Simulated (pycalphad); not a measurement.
Phase fields of C-Hf as a text map

Computed with pycalphad from the COST 507 light-alloy database (1999), at 1 atm. The data set is of 1999 and partly superseded. Diffusion is slow at the low end, where real alloys seldom reach equilibrium.

Columns run from 0.2 at.% Hf, then 2 to 98 at.% in steps of 2, to 99.8 at.%; rows are temperatures in °C.

```
 3027 aaaaaaaaaaaaaaaaaaaaaaaaaabbbbbbccccccccccccddddddd
 2934 aaaaaaaaaaaaaaaaaaaaaaaaaabbbbbbcccccccccccccdddddd
 2840 aaaaaaaaaaaaaaaaaaaaaaaaaabbbbbbbcccccccccccccddddd
 2747 aaaaaaaaaaaaaaaaaaaaaaaaaabbbbbbbcccccccccccccddddd
 2654 aaaaaaaaaaaaaaaaaaaaaaaaaabbbbbbbcccccccccccccddddd
 2560 aaaaaaaaaaaaaaaaaaaaaaaaaabbbbbbbccccccccccccccdddd
 2467 aaaaaaaaaaaaaaaaaaaaaaaaaabbbbbbbbcccccccccccccdddd
 2374 aaaaaaaaaaaaaaaaaaaaaaaaaabbbbbbbbeeeeeeeeeeffffddd
 2280 aaaaaaaaaaaaaaaaaaaaaaaaaabbbbbbbbeeeeeeeeeegggffdd
 2187 aaaaaaaaaaaaaaaaaaaaaaaaaabbbbbbbeeeeeeeeeeeegggghi
 2094 aaaaaaaaaaaaaaaaaaaaaaaaaabbbbbbbeeeeeeeeeeeeeggghi
 2000 aaaaaaaaaaaaaaaaaaaaaaaaaabbbbbbbeeeeeeeeeeeeeggghh
 1907 aaaaaaaaaaaaaaaaaaaaaaaaaabbbbbbbeeeeeeeeeeeeeggggh
 1814 aaaaaaaaaaaaaaaaaaaaaaaaaabbbbbbbeeeeeeeeeeeeeegggh
 1720 aaaaaaaaaaaaaaaaaaaaaaaaaabbbbbbbeeeeeeeeeeeeeegggg
 1627 aaaaaaaaaaaaaaaaaaaaaaaaaabbbbbbbeeeeeeeeeeeeeegggg
 1534 aaaaaaaaaaaaaaaaaaaaaaaaaabbbbbbbeeeeeeeeeeeeeegggg
 1440 aaaaaaaaaaaaaaaaaaaaaaaaaabbbbbbbeeeeeeeeeeeeeeeggg
 1347 aaaaaaaaaaaaaaaaaaaaaaaaaabbbbbbeeeeeeeeeeeeeeeeggg
 1254 aaaaaaaaaaaaaaaaaaaaaaaaaabbbbbbeeeeeeeeeeeeeeeeggg
 1160 aaaaaaaaaaaaaaaaaaaaaaaaaabbbbbbeeeeeeeeeeeeeeeeggg
 1067 aaaaaaaaaaaaaaaaaaaaaaaaaabbbbbbeeeeeeeeeeeeeeeeggg
  974 aaaaaaaaaaaaaaaaaaaaaaaaaabbbbbbeeeeeeeeeeeeeeeeegg
  880 aaaaaaaaaaaaaaaaaaaaaaaaaabbbbbbeeeeeeeeeeeeeeeeegg
  787 aaaaaaaaaaaaaaaaaaaaaaaaaabbbbbbeeeeeeeeeeeeeeeeegg
  694 aaaaaaaaaaaaaaaaaaaaaaaaaabbbbbbeeeeeeeeeeeeeeeeegg
  600 aaaaaaaaaaaaaaaaaaaaaaaaaabbbbbbeeeeeeeeeeeeeeeeegg
  507 aaaaaaaaaaaaaaaaaaaaaaaaaabbbbbbeeeeeeeeeeeeeeeeegg
  414 aaaaaaaaaaaaaaaaaaaaaaaaaabbbbbbeeeeeeeeeeeeeeeeeeg
  320 aaaaaaaaaaaaaaaaaaaaaaaaaabbbbbbeeeeeeeeeeeeeeeeeeg
  227 aaaaaaaaaaaaaaaaaaaaaaaaaabbbbbbeeeeeeeeeeeeeeeeeeg
```

Key: a = fcc + graphite; b = fcc; c = fcc + liquid; d = liquid; e = fcc + hcp; f = hcp + liquid; g = hcp; h = bcc + hcp; i = bcc.

The fcc model also describes the rock-salt carbide or nitride (TiC, TiN, HfC).
